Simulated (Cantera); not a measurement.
An isothermal, constant-pressure homogeneous reactor starts with CH4 : CO2 = 1 : 1.5 (molar parts), at 1625 K and 750 Torr. Integrator tolerance rtol = 1e-08.

Computed with Cantera and GRI-Mech 3.0 (53 species, 325 reactions).

What does this change do: temperature 1625 to 1975 K?


```
quantity                                               before                                      after
------------------  -----------------------------------------  -----------------------------------------
x(CH4) at 2.00 s       0.0155 (gas-phase equilibrium 3.66e-7)    1.50e-8 (gas-phase equilibrium 1.70e-8)
x(CO2) at 2.00 s        0.0732 (gas-phase equilibrium 0.0348)      0.0273 (gas-phase equilibrium 0.0273)
x(H2O2) at 2.00 s       <1e-12 (gas-phase equilibrium <1e-12)  7.97e-12 (gas-phase equilibrium 7.97e-12)
x(C2H4) at 2.00 s   0.000941 (gas-phase equilibrium 1.47e-12)      <1e-12 (gas-phase equilibrium <1e-12)
x(CH2O) at 2.00 s     3.83e-7 (gas-phase equilibrium 8.19e-8)    7.75e-8 (gas-phase equilibrium 7.75e-8)
x(CH2CO) at 2.00 s   1.34e-5 (gas-phase equilibrium 2.46e-11)  7.47e-12 (gas-phase equilibrium 8.45e-12)
x(C2H6) at 2.00 s      3.24e-6 (gas-phase equilibrium <1e-12)      <1e-12 (gas-phase equilibrium <1e-12)
```
